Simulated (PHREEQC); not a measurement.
1.9 mol of Pyrite (FeS2) reacts with 1 kg of water holding 1.1 mmol/kgw CaCl2 at 25 °C by the database's rate law, with log area 0.8 (m² per mol), exponents 0.67, 0.5 (O2) and -0.11 (H+). Oxygen alone is held at its pressure in air (log pO2 = -0.68). No CO2 enters from the air. Solids allowed: Gypsum, Fe(OH)3(a). Others were left out.

The numbers come from PHREEQC with the ion-association model, phreeqc.dat.

| time (s) | pH | dissolved Fe (mol/kgw) | dissolved S (mol/kgw) |
|---|---|---|---|
| 80000 | 3.31 | 0.000253 | 0.000506 |
| 127000 | … | 0.000387 | 0.000774 |
| 201000 | … | 0.000591 | 0.00118 |
| 318000 | 2.93 | 0.000904 | 0.00181 |
| 505000 | … | 0.00139 | 0.00278 |
| 800000 | 2.68 | 0.00213 | 0.00426 |
| 1270000 | 2.55 | 0.00327 | 0.00653 |
| 2010000 | 2.42 | 0.00500 | 0.00999 |
| 3180000 | … | 0.00763 | 0.0153 |
| 5050000 | 2.14 | 0.0117 | 0.0234 |
| 8000000 | 2.01 | 0.0178 | 0.0357 |
| 1.27e7 | 1.88 | 0.0272 | 0.0545 |
| 2.01e7 | 1.75 | 0.0415 | 0.0829 |
| 3.18e7 | 1.63 | 0.0630 | 0.126 |
| 5.05e7 | … | 0.0958 | 0.192 |
| 8.00e7 | 1.40 | 0.145 | 0.290 |

Task: Complete the blanks.

Result: 
- 127000, pH: 3.18
- 201000, pH: 3.05
- 505000, pH: 2.81
- 3180000, pH: 2.28
- 5.05e7, pH: 1.51

Complexes and solids missing from the database can't appear.
